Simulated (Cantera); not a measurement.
Input (Python, Cantera) and output of one run.

```python
import numpy as np
import cantera as ct

gas_names = """
    C CCL CCL2 CCL3 CCL4 CH CHCL CHCL3 CH2 CH2CL2 CH3 CH3CL CH4 C2 C2CL2 C2CL4 C2CL6 C2H C2HCL
    C2H2,acetylene C2H2,vinylidene C2H3,vinyl C2H4 C2H5 C2H6 C3 C3H3,propargyl C3H4,allene C3H4,propyne
    C3H4,cyclo- C3H5,allyl C3H6,propylene C3H6,cyclo- C3H7,n-propyl C3H7,i-propyl C3H8 C4 C4H2
    C4H4,1,3-cyclo- C4H6,butadiene C4H6,2-butyne C4H6,cyclo- C4H8,1-butene C4H8,cis2-buten
    C4H8,tr2-butene C4H8,isobutene C4H8,cyclo- C4H9,n-butyl C4H9,i-butyl C4H9,s-butyl C4H9,t-butyl
    C4H10,isobutane C4H10,n-butane C5 C5H6,1,3cyclo- C5H8,cyclo- C5H10,1-pentene C5H10,cyclo-
    C5H11,pentyl C5H11,t-pentyl C5H12,n-pentane C5H12,i-pentane CH3C(CH3)2CH3 C6H2 C6H5,phenyl C6H6
    C6H10,cyclo- C6H12,1-hexene C6H12,cyclo- C6H13,n-hexyl C7H7,benzyl C7H8 C7H14,1-heptene
    C7H15,n-heptyl C7H16,n-heptane C8H8,styrene C8H10,ethylbenz C8H16,1-octene C8H17,n-octyl
    C8H18,isooctane C8H18,n-octane C9H19,n-nonyl C10H8,naphthale C10H21,n-decyl C12H9,o-bipheny
    C12H10,bipheny CL CL2 H HCL H2
""".split()
cond_names = """
    C(gr) C6H6(L) C7H8(L) C8H18(L),n-octa
""".split()


def load(file, names, dense=False):
    # The tables refer to 1 bar. Condensed volumes are neglected.
    table = {s.name: s for s in ct.Species.list_from_file(file)}
    out = []
    for n in names:
        d = dict(table[n].input_data)
        d["thermo"] = dict(d["thermo"], **{"reference-pressure": 1e5})
        if dense:
            d["equation-of-state"] = {"model": "constant-volume", "density": "1e6 g/cm^3"}
        out.append(ct.Species.from_dict(d))
    return out


gas = ct.Solution(thermo="ideal-gas", species=load("nasa_gas.yaml", gas_names))
cond = {s.name: ct.Solution(thermo="fixed-stoichiometry", species=[s], name=s.name)
        for s in load("nasa_condensed.yaml", cond_names, dense=True)}
atoms = {
    'CH3Cl': {'C': 1, 'H': 3, 'CL': 1},
    'H2': {'H': 2},
}
top_T = {'C(gr)': 4500}  # K; cautious upper limits of use, not melting points


def equilibrate(T, P, feed):
    n = {}
    for name, mol in feed.items():
        for a, k in atoms[name].items():
            n[a] = n.get(a, 0.0) + k * mol
    gas.TPX = T, P, n
    mass = sum(n.values()) * gas.mean_molecular_weight
    gas.equilibrate("TP")
    valid = [c for c in cond.values() if c.min_temp <= T <= top_T.get(c.name, c.max_temp)]
    mix = ct.Mixture([(gas, mass / gas.mean_molecular_weight)] + [(c, 0.0) for c in valid])
    mix.T, mix.P = T, P
    mix.equilibrate("TP", solver="vcs", rtol=1e-11, max_steps=5000)
    return mix


results = []
feed = {'CH3Cl': 1, 'H2': 0.07}  # mol
T = 3275  # K
P = 37  # Pa
mix = equilibrate(T, P, feed)
results.append((T, P, feed, dict(zip(mix.species_names, mix.species_moles))))
print(gas.report(threshold=0.001))
for i in range(1, mix.n_phases):
    print(f"{mix.phase(i).name:16s} {mix.phase_moles(i):12.5e} mol")
```

Output:

```
       temperature   3275 K
          pressure   37 Pa
           density   1.3867e-05 kg/m^3
  mean mol. weight   10.205 kg/kmol
   phase of matter   gas

                          1 kg             1 kmol
                     ---------------   ---------------
          enthalpy        3.4163e+07        3.4865e+08  J
   internal energy        3.1495e+07        3.2142e+08  J
           entropy             25423        2.5945e+05  J/K
    Gibbs function       -4.9098e+07       -5.0107e+08  J
 heat capacity c_p            2126.7             21704  J/K
 heat capacity c_v              1312             13389  J/K

                      mass frac. Y      mole frac. X     chem. pot. / RT
                     ---------------   ---------------   ---------------
                 C           0.16982           0.14429           -6.2608
                C2          0.028542          0.012126           -12.522
                C3          0.038355          0.010863           -18.783
                CL           0.69815           0.20098           -28.896
                 H          0.062192           0.62966           -17.875
                H2        0.00024688         0.0012498            -35.75
     [  +85 minor]         0.0026977         0.0008258

C(gr)             0.00000e+00 mol
```

Cantera equilibrium calculation (NASA polynomials, part measured and part estimated; ideal gas, pure solids and liquids).
